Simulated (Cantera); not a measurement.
A Cantera script and what it prints.

```python
import numpy as np
import cantera as ct

gas_names = """
    O2 N2
""".split()
cond_names = """
    Ti(b) TiN(s) TiO(b) TiO2(ru) Ti2O3(b) Ti3O5(b) Ti4O7(s)
""".split()


# ... load() reads the species with a 1 bar reference pressure and builds the phases ...
species = {s.name: s for s in load("nasa_gas.yaml", gas_names) + load("nasa_condensed.yaml", cond_names)}
T = 1800
g = {n: (s.thermo.h(T) - T * s.thermo.s(T)) / (ct.gas_constant * T * np.log(10)) for n, s in species.items()}
valid = cond_names  # the entries whose range holds T


def stable(la, lb):
    # potentials (over RT ln 10) of the two non-metals from log10 p(O2) and log10 p(N2) in bar
    mu = {}
    mu["O"] = (g["O2"] + la) / 2
    mu["N"] = (g["N2"] + lb) / 2
    cost = {}
    for n in valid:
        c = species[n].composition
        cost[n] = (g[n] - sum(c.get(e, 0) * m for e, m in mu.items())) / c["Ti"]
    return min(cost, key=cost.get)


results = []
for lb in [0, -0.6, -1.3, -1.9, -2.5, -3.2, -3.8, -4.5, -5.1, -5.7, -6.4, -7]:
    row = [stable(la, lb) for la in [-16, -14.8, -13.5, -12.3, -11.1, -9.8, -8.6, -7.4, -6.2, -4.9, -3.7, -2.5, -1.2, 0]]
    results.append(row)
    print(f"{lb:6.1f}  " + " ".join(f"{valid.index(n):x}" for n in row))
print("key: " + ", ".join(f"{i:x} {n}" for i, n in enumerate(valid)))
```

Result:

```
   0.0  1 1 5 5 6 3 3 3 3 3 3 3 3 3
  -0.6  1 1 5 5 6 3 3 3 3 3 3 3 3 3
  -1.3  1 1 5 5 6 3 3 3 3 3 3 3 3 3
  -1.9  1 4 5 5 6 3 3 3 3 3 3 3 3 3
  -2.5  1 4 5 5 6 3 3 3 3 3 3 3 3 3
  -3.2  1 4 5 5 6 3 3 3 3 3 3 3 3 3
  -3.8  4 4 5 5 6 3 3 3 3 3 3 3 3 3
  -4.5  4 4 5 5 6 3 3 3 3 3 3 3 3 3
  -5.1  4 4 5 5 6 3 3 3 3 3 3 3 3 3
  -5.7  4 4 5 5 6 3 3 3 3 3 3 3 3 3
  -6.4  4 4 5 5 6 3 3 3 3 3 3 3 3 3
  -7.0  4 4 5 5 6 3 3 3 3 3 3 3 3 3
key: 0 Ti(b), 1 TiN(s), 2 TiO(b), 3 TiO2(ru), 4 Ti2O3(b), 5 Ti3O5(b), 6 Ti4O7(s)
```

Source: NASA polynomial tables (part measured, part estimated), evaluated in Cantera. TiN, TiO: taken at fixed stoichiometry. Not in the tables: Magnéli phases beyond Ti4O7, Ti2N.
